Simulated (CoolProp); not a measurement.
A single-stage vapour-compression cycle with the fluid: evaporating at 221.15 K (dew point), condensing at 289.15 K (bubble point), superheat 2 K, subcooling 2 K, compressor efficiency 0.65, no pressure losses. The same conditions are run with several fluids, on thermodynamics alone (safety and materials aside).

Model: reference Helmholtz-energy equation of state of each fluid (CHF3 (R23): Penoncello 2003; R13: Platzer 1990; R22: Kamei 1995; ethane: Bücker 2006; R404A: Lemmon 2003; isobutene: Lemmon 2005), in CoolProp. The equations of Platzer and Polt are older, rougher fits. Blends and air are pseudo-pure fits.

| fluid | cooling COP | pressure ratio | discharge temperature (K) | refrigerating effect (kJ/kg) | volumetric capacity (kJ/m³) |
|---|---|---|---|---|---|
| CHF3 (R23) | 1.20 | 8.55 | ? | ? | ? |
| R13 | 1.14 | ? | 332.5 | 60.7 | 1470 |
| R22 | 1.60 | 14.0 | 388.4 | 167 | 463 |
| ethane | 1.25 | 6.72 | 351.7 | 230 | 2130 |
| R404A | 1.45 | 13.4 | 333.0 | 118 | 471 |
| isobutene | ? | ? | 342.3 | 290 | 101 |

Problem. Some entries are withheld; supply them.

Solution. 
- CHF3 (R23), discharge temperature (K): 367.8
- CHF3 (R23), refrigerating effect (kJ/kg): 110
- CHF3 (R23), volumetric capacity (kJ/m³): 2050
- R13, pressure ratio: 7.49
- isobutene, cooling COP: 1.65
- isobutene, pressure ratio: 20.2
